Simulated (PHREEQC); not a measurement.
Consider water at 20 °C with 0.0024 mol SrCl2, 0.016 mol Na2SO4 and 0.0006 mol KCl per kg of water. Closed to the air; pH follows from the charge balance.

Computed with PHREEQC (ion-association model, wateq4f.dat).

Precipitation was switched off in this run.

**Question.** Predict the ionic strength.

**Answer.** ionic strength 0.0503 mol/kgw.

**Question.** In which forms is K present?

**Answer.** K+ 96 %, KSO4- 4.0 % of the K.

Examples of supersaturated solids here: Celestite. Others may be too. Complexes and solids missing from the database can't appear.
